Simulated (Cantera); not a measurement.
Input (Python, Cantera) and output of one run.

```python
import numpy as np
import cantera as ct

gas_names = """
    N Hg NO2
""".split()
cond_names = """
    HgO(s)
""".split()


def load(file, names, dense=False):
    # The tables refer to 1 bar. Condensed volumes are neglected.
    table = {s.name: s for s in ct.Species.list_from_file(file)}
    out = []
    for n in names:
        d = dict(table[n].input_data)
        d["thermo"] = dict(d["thermo"], **{"reference-pressure": 1e5})
        if dense:
            d["equation-of-state"] = {"model": "constant-volume", "density": "1e6 g/cm^3"}
        out.append(ct.Species.from_dict(d))
    return out


species = {s.name: s for s in load("nasa_gas.yaml", gas_names) + load("nasa_condensed.yaml", cond_names)}
# Each term lists the table entries of one substance; the one whose range holds T is used.
reactions = {
    'N(g) + 2 HgO = 2 Hg(g) + NO2(g)':
        [(-1, ['N']), (-2, ['HgO(s)']), (2, ['Hg']), (1, ['NO2'])],
}


def pick(names, T):
    return next(species[n] for n in names if species[n].thermo.min_temp <= T <= species[n].thermo.max_temp)


results = []
for label, terms in reactions.items():
    print(label)
    print("     T/K   dH/kJ  dS/(J/K)   dG/kJ   log10 K")
    for T in [300, 550, 625, 700, 775, 850, 925, 1000]:
        used = [(nu, pick(names, T)) for nu, names in terms]
        dH = sum(nu * s.thermo.h(T) for nu, s in used) / 1e6
        dS = sum(nu * s.thermo.s(T) for nu, s in used) / 1e3
        dG = dH - T * dS / 1e3
        logK = -dG * 1e6 / (ct.gas_constant * T * np.log(10))
        results.append((label, T, dH, dS, dG, logK, [s.name for _, s in used]))
        print(f"{T:8g} {dH:8.1f} {dS:8.1f} {dG:8.1f} {logK:8.2f}")
```

Output:

```
N(g) + 2 HgO = 2 Hg(g) + NO2(g)
     T/K   dH/kJ  dS/(J/K)   dG/kJ   log10 K
     300   -134.2    296.1   -223.0    38.83
     550   -143.2    274.6   -294.2    27.94
     625   -146.3    269.4   -314.6    26.29
     700   -149.4    264.6   -334.6    24.97
     775   -152.7    260.2   -354.3    23.88
     850   -156.0    256.1   -373.7    22.96
     925   -159.3    252.3   -392.7    22.18
    1000   -162.7    248.9   -411.5    21.50
```

Standard-state values (1 bar) from the NASA 1993 polynomials, evaluated with Cantera. Condensed species are held in their standard states even where they would react or evaporate.
